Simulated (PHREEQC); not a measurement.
Part of a PHREEQC output (ion-association model, phreeqc.dat) (species under 1e-09 mol/kgw left out):

```
Initial solution 1.

-----------------------------Solution composition------------------------------

	Elements           Molality       Moles

	Cl                1.202e-01   1.202e-01
	Mn(2)             8.400e-05   8.400e-05
	Na                1.200e-01   1.200e-01
	Si                2.000e-07   2.000e-07

----------------------------Description of solution----------------------------

                                       pH  =   6.458      Charge balance
                                       pe  =   4.000
    Specific Conductance (µS/cm,  61°C)  = 23863
                        Density (g/cm³)  =   0.98741
                               Volume (L)  =   1.01986
                        Activity of water  =   0.996
                 Ionic strength (mol/kgw)  =   1.202e-01
                       Mass of water (kg)  =   1.000e+00
                 Total alkalinity (eq/kg)  =   2.236e-18
                       Temperature (°C)  =  61.00
                  Electrical balance (eq)  =  -3.636e-13
 Percent error, 100*(Cat-|An|)/(Cat+|An|)  =  -0.00
                               Iterations  =   4
                                  Total H  = 1.110124e+02
                                  Total O  = 5.550622e+01

----------------------------Distribution of species----------------------------

                                               Log       Log       Log    mole V
   Species          Molality    Activity  Molality  Activity     Gamma  cm³/mol

   H+              4.314e-07   3.484e-07    -6.365    -6.458    -0.093      0.00
   OH-             3.973e-07   2.912e-07    -6.401    -6.536    -0.135     -3.43
   H2O             5.551e+01   9.959e-01     1.744    -0.002     0.000     18.33
Cl            1.202e-01
   Cl-             1.202e-01   8.878e-02    -0.920    -1.052    -0.131     18.43
   MnCl+           1.216e-05   9.225e-06    -4.915    -5.035    -0.120      1.33
   MnCl2           3.477e-07   3.575e-07    -6.459    -6.447     0.012     56.76
   MnCl3-          1.152e-08   8.741e-09    -7.938    -8.058    -0.120     42.32
Mn(2)         8.400e-05
   Mn+2            7.145e-05   2.551e-05    -4.146    -4.593    -0.447    -18.15
   MnCl+           1.216e-05   9.225e-06    -4.915    -5.035    -0.120      1.33
   MnCl2           3.477e-07   3.575e-07    -6.459    -6.447     0.012     56.76
   MnOH+           3.388e-08   2.570e-08    -7.470    -7.590    -0.120     (0)
   MnCl3-          1.152e-08   8.741e-09    -7.938    -8.058    -0.120     42.32
Na            1.200e-01
   Na+             1.200e-01   9.126e-02    -0.921    -1.040    -0.119      0.14
Si            2.000e-07
   H4SiO4          1.997e-07   2.053e-07    -6.700    -6.688     0.012     50.03

------------------------------Saturation indices-------------------------------

  Phase               SI** log IAP   log K(334 K,   1 atm)

  Chalcedony       -3.51     -6.68   -3.18  SiO2
  H2(g)           -21.07    -24.20   -3.14  H2
  H2O(g)           -0.69     -0.00    0.69  H2O
  Halite           -3.69     -2.09    1.60  NaCl
  Hausmannite      -7.21     45.88   53.08  Mn3O4
  Manganite        -6.56     18.78   25.34  MnOOH
  O2(g)           -30.54    -33.61   -3.07  O2
  Pyrochroite      -6.88      8.32   15.20  Mn(OH)2
  Pyrolusite       -7.01     29.23   36.24  MnO2:H2O
  Quartz           -3.18     -6.68   -3.51  SiO2
  SiO2(a)          -4.24     -6.68   -2.45  SiO2

**For a gas, SI = log10(fugacity). Fugacity = pressure * phi / 1 atm.
  For ideal gases, phi = 1.
```

Task: What share of the Mn does its main species hold, and what mean charge does dissolved Mn carry?

Result: Mn+2 holds 85 % of the Mn; over all its species the charge per Mn is 1.85.

This is a speciation only: nothing precipitates in the calculation. Complexes and solids missing from the database can't appear. Constants without temperature data keep their 25 °C values here. Rows of some solids may be left out of the saturation table. The pe isn't typed and stays at its default of 4, so the indices of metals, sulfur and redox gases mean little. Solids whose constants lack an enthalpy keep their 25 °C log K in the table.
